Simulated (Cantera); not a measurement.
Dilute partial oxidation

An isothermal, constant-pressure homogeneous reactor starts with 0.884 % C₂H₄, 1.94 % O₂, 97.2 % N₂, equivalence ratio 1.4, at 1250 K and 1600000 Pa.

Computed with Cantera and GRI-Mech 3.0 (53 species, 325 reactions). GRI-Mech 3.0 was tuned for natural gas; its chemistry of ethylene as a main component is partial and can be far from experiment. The pressure lies above the range GRI-Mech 3.0 was tuned for (to about 10 atm). The temperature is held fixed by assumption; the heat of reaction is taken as removed at once.

| t (s) | x C₂H₄ | x O₂ | x C₂H | x CH₂CO | x OH | x CH₄ | x NO |
|---|---|---|---|---|---|---|---|
| 0.000600 | 0.00652 | 0.0166 | 1.39e-9 | 0.000733 | 2.06e-5 | 0.000148 | 8.16e-10 |
| 0.00126 | 0.000636 | 0.00466 | 2.23e-10 | 0.000241 | 1.73e-6 | 0.000472 | 3.66e-9 |
| 0.00265 | 0.000145 | 0.00230 | 4.17e-11 | 4.83e-5 | 6.91e-7 | 0.000349 | 4.12e-9 |
| 0.00556 | 3.13e-5 | 0.00103 | 6.70e-12 | 8.64e-6 | 2.93e-7 | 0.000220 | 4.65e-9 |
| 0.0117 | 1.07e-5 | 0.000396 | 1.24e-12 | 2.02e-6 | 9.37e-8 | 0.000149 | 4.83e-9 |
| 0.0245 | 6.77e-6 | 0.000152 | <1e-12 | 8.39e-7 | 2.83e-8 | 0.000126 | 4.43e-9 |
| 0.0514 | 5.16e-6 | 6.23e-5 | <1e-12 | 4.26e-7 | 1.03e-8 | 0.000120 | 3.78e-9 |
| 0.108 | 4.07e-6 | 2.63e-5 | <1e-12 | 2.06e-7 | 4.25e-9 | 0.000119 | 3.08e-9 |
| 0.227 | 3.32e-6 | 1.12e-5 | <1e-12 | 8.82e-8 | 1.89e-9 | 0.000118 | 2.37e-9 |
| 0.476 | 2.85e-6 | 4.63e-6 | <1e-12 | 3.29e-8 | 8.97e-10 | 0.000118 | 1.72e-9 |
| 1.00 | 2.60e-6 | 1.74e-6 | <1e-12 | 1.14e-8 | 4.84e-10 | 0.000118 | 1.16e-9 |
x: mole fraction; the columns are a selection and need not sum to one.

Equilibrium at this temperature and pressure: C₂H₄ <1e-12, O₂ <1e-12, C₂H <1e-12, CH₂CO <1e-12, OH 1.84e-10, CH₄ 6.54e-9, NO 1.12e-11 (gas phase only).
